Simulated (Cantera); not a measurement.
A perfectly stirred reactor is fed with C2H6 : O2 : N2 = 0.008 : 0.052 : 1 (molar parts), equivalence ratio 0.54, at 12000 Torr; it is held at 1350 K, and followed from long to short residence time.

Model: GRI-Mech 3.0 (53 species, 325 reactions), integrated in Cantera. The pressure lies above the range GRI-Mech 3.0 was tuned for (to about 10 atm). The temperature is held fixed by assumption; the heat of reaction is taken as removed at once.

Q: Predict: x(C2H6) at τ = 24.0 s; x(O2) at τ = 24.0 s; x(NO) at τ = 24.0 s; x(C2H6) at τ = 0.190 s; x(O2) at τ = 0.190 s; x(NO) at τ = 0.190 s; x(H) at τ = 0.190 s.

A: 
```
Property                  Value
----------------------  -------
x(C2H6) at τ = 24.0 s   5.54e-8
x(O2) at τ = 24.0 s      0.0226
x(NO) at τ = 24.0 s     1.67e-7
x(C2H6) at τ = 0.190 s  3.89e-6
x(O2) at τ = 0.190 s     0.0228
x(NO) at τ = 0.190 s    1.55e-7
x(H) at τ = 0.190 s     5.85e-8
```
